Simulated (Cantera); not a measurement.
Mixture: C2H4 : O2 : N2 = 1 : 7.32 : 27.5 (molar parts), equivalence ratio 0.41, at 10.0 bar, adiabatic and at constant volume. Ignition delay is the time to a rise of 400 K.

Model: GRI-Mech 3.0 (53 species, 325 reactions), integrated in Cantera. GRI-Mech 3.0 was tuned for natural gas; its chemistry of ethylene as a main component is partial and can be far from experiment.

Task: What does this change do: 0.3 parts H2O added?

Result: 
| quantity | before | after |
|---|---|---|
| delay at 1050 K | 32.9 ms | 12.7 ms |
| delay at 1150 K | 3.31 ms | 2.09 ms |
| delay at 1250 K | 0.310 ms | 0.262 ms |
| delay at 1350 K | 39.6 µs | 38.7 µs |
| delay at 1450 K | 10.9 µs | 10.9 µs |
| apparent activation energy between 1350 and 1450 K | 210 kJ/mol | 210 kJ/mol |

Task: What does this change do: pressure from 10.0 bar to 30.0 bar?

Result: 
```
quantity                                                before       after
--------------------------------------------------  ----------  ----------
delay at 1050 K                                        32.9 ms     13.8 ms
delay at 1150 K                                        3.31 ms     3.04 ms
delay at 1250 K                                       0.310 ms    0.449 ms
delay at 1350 K                                        39.6 µs     69.4 µs
delay at 1450 K                                        10.9 µs     13.3 µs
apparent activation energy between 1350 and 1450 K  210 kJ/mol  270 kJ/mol
```
The pressure lies above the range GRI-Mech 3.0 was tuned for (to about 10 atm).
